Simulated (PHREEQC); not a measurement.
PHREEQC input (Pitzer model, pitzer.dat):

```
SOLUTION 1
  temp 25
  units mmol/kgw
  pH 7 charge
  S(6) 1.6
  Fe 1.6
  Cl 9.99
  Ca 1.7
  Na 6.3
END
```

Output (species under 1e-10 mol/kgw left out):

```
Initial solution 1.

-----------------------------Solution composition------------------------------

	Elements           Molality       Moles

	Ca                1.700e-03   1.700e-03
	Cl                9.990e-03   9.990e-03
	Fe                1.600e-03   1.600e-03
	Na                6.300e-03   6.300e-03
	S(6)              1.600e-03   1.600e-03

----------------------------Description of solution----------------------------

                                       pH  =   3.626      Charge balance
                                       pe  =   4.000
    Specific Conductance (µS/cm,  25°C)  = 1593
                        Density (g/cm³)  =   0.99772
                               Volume (L)  =   1.00310
                        Activity of water  =   1.000
                 Ionic strength (mol/kgw)  =   1.805e-02
                       Mass of water (kg)  =   1.000e+00
                 Total alkalinity (eq/kg)  =  -2.900e-04
                       Temperature (°C)  =  25.00
                  Electrical balance (eq)  =  -3.973e-14
 Percent error, 100*(Cat-|An|)/(Cat+|An|)  =  -0.00
                               Iterations  =  12
                         Gamma iterations  =   3
                      Osmotic coefficient  =   0.92547
                         Density of water  =   0.99704
                                  Total H  = 1.110127e+02
                                  Total O  = 5.551262e+01

----------------------------Distribution of species----------------------------

                                                    MacInnes  MacInnes
                                MacInnes       Log       Log       Log    mole V
   Species          Molality    Activity  Molality  Activity     Gamma  cm³/mol

   H+              2.696e-04   2.367e-04    -3.569    -3.626    -0.056      0.00
   H2O             5.551e+01   9.996e-01     1.744    -0.000     0.000     18.07
Ca            1.700e-03
   Ca+2            1.700e-03   9.411e-04    -2.770    -3.026    -0.257    -17.83
Cl            9.990e-03
   Cl-             9.990e-03   8.730e-03    -2.000    -2.059    -0.059     18.17
Fe            1.600e-03
   Fe+2            1.600e-03   9.089e-04    -2.796    -3.041    -0.246    -21.84
Na            6.300e-03
   Na+             6.300e-03   5.530e-03    -2.201    -2.257    -0.057     -1.33
S(6)          1.600e-03
   SO4-2           1.580e-03   7.997e-04    -2.801    -3.097    -0.296     14.90
   HSO4-           2.043e-05   1.803e-05    -4.690    -4.744    -0.054     40.37

------------------------------Saturation indices-------------------------------

  Phase               SI** log IAP   log K(298 K,   1 atm)

  Glauberite       -8.38    -13.74   -5.35  Na2Ca(SO4)2
  Gypsum           -1.52     -6.12   -4.60  CaSO4:2H2O
  H2O(g)           -1.50     -0.00    1.50  H2O
  Halite           -5.90     -4.32    1.58  NaCl
  Mirabilite       -6.37     -7.61   -1.24  Na2SO4:10H2O
  Portlandite     -18.57    -23.76   -5.19  Ca(OH)2
  Thenardite       -7.31     -7.61   -0.30  Na2SO4

**For a gas, SI = log10(fugacity). Fugacity = pressure * phi / 1 atm.
  For ideal gases, phi = 1.
```

This is a speciation only: nothing precipitates in the calculation. Species that the database lacks are ignored. Rows of some solids may be left out of the saturation table. The pe isn't typed and stays at its default of 4, so the indices of metals, sulfur and redox gases mean little.
